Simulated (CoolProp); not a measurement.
The fluid at 293.15 K and 5.95 MPa flows at 0.078 m/s in a round tube of 2 mm bore and 1.5 µm roughness, fully developed (64/Re and Nu = 3.66 if laminar; Colebrook and Gnielinski if turbulent). The same conditions are run with several fluids, on thermodynamics alone (safety and materials aside).

Model: reference Helmholtz-energy equation of state of each fluid (CHF3 (R23): Penoncello 2003; R507A: Lemmon 2003; n-octane: Beckmüller 2019; R245fa: Akasaka 2015; C3F8 (R218): Lemmon 2006), in CoolProp. Blends and air are pseudo-pure fits.

Question: Rank CHF3 (R23), R507A, n-octane, R245fa, C3F8 (R218) by Reynolds number, highest first.

Answer: CHF3 (R23) (1980), R507A (1100), C3F8 (R218) (1010), R245fa (471), n-octane (191)

```json
[
 {"fluid": "CHF3 (R23)", "Darcy friction factor": "0.0324", "pressure drop (Pa/m)": "45.3", "heat-transfer coefficient (W/(m² K))": "127", "mass flow (kg/h)": "0.812"},
 {"fluid": "R507A", "Darcy friction factor": "0.0579", "pressure drop (Pa/m)": "98.2", "heat-transfer coefficient (W/(m² K))": "132", "mass flow (kg/h)": "0.982"},
 {"fluid": "n-octane", "Darcy friction factor": "0.335", "pressure drop (Pa/m)": "361", "heat-transfer coefficient (W/(m² K))": "236", "mass flow (kg/h)": "0.624"},
 {"fluid": "R245fa", "Darcy friction factor": "0.136", "pressure drop (Pa/m)": "283", "heat-transfer coefficient (W/(m² K))": "176", "mass flow (kg/h)": "1.21"},
 {"fluid": "C3F8 (R218)", "Darcy friction factor": "0.0633", "pressure drop (Pa/m)": "136", "heat-transfer coefficient (W/(m² K))": "93.2", "mass flow (kg/h)": "1.25"}
]
```

Transport values come from each fluid's own correlations; those of R245fa, C3F8 (R218) are estimates that may be off by 10 % or more.
